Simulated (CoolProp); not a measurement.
A single-stage vapour-compression cycle with the fluid: evaporating at 310.15 K (dew point), condensing at 349.15 K (bubble point), superheat 10 K, subcooling 0 K, compressor efficiency 0.75, no pressure losses. The same conditions are run with several fluids, on thermodynamics alone (safety and materials aside).

Computed with CoolProp (reference Helmholtz-energy equation of state of each fluid (n-hexane: Thol 2019; R114: Platzer 1990; R123: Younglove 1994; ethanol: Schroeder 2014; R1233zd(E): Akasaka 2022; 1-butene: Lemmon 2005)). The equations of Platzer and Polt are older, rougher fits.

```
fluid       cooling COP  pressure ratio  discharge temperature (K)  refrigerating effect (kJ/kg)  volumetric capacity (kJ/m³)
----------  -----------  --------------  -------------------------  ----------------------------  ---------------------------
n-hexane           5.09            3.82                      352.8                           281                          308
R114               4.71            2.74                      354.5                          89.6                         1940
R123               5.09            3.16                      361.9                             ?                         1110
ethanol            5.37            6.02                      413.9                             ?                          218
R1233zd(E)         5.00            3.04                      361.2                           144                         1470
1-butene           4.86            2.60                          ?                           266                         2620
```

Task: Some entries are withheld; supply them.

Result: 
- R123, refrigerating effect (kJ/kg): 132
- ethanol, refrigerating effect (kJ/kg): 816
- 1-butene, discharge temperature (K): 362.5
